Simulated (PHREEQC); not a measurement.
Predominance of Ag at 25 °C: total Ag 7e-05 mol/kgw, in an inert sodium salt; pH is set by adding NaOH or an inert acid, and the ionic strength runs from 0.10 to 0.24 mol/kgw over the map. No CO2 enters from the air. The second axis is pe, inside the stability field of water, with full redox equilibrium. Solids allowed: Ag2O, AgMetal. Others were left out.  Each point names the form that holds most of the Ag.

The numbers come from PHREEQC with the ion-association model, wateq4f.dat.

Task: Which form predominates at each of these points? (1) pH 2, pe 12.5 (Eh 0.74 V); (2) pH 6, pe 12.5 (Eh 0.74 V); (3) pH 3, pe 6.5 (Eh 0.38 V).

Result: (1) Ag+; (2) Ag+; (3) AgMetal (solid).

Phases and species missing from the database can't appear, and slow reactions may keep a real system off this map.
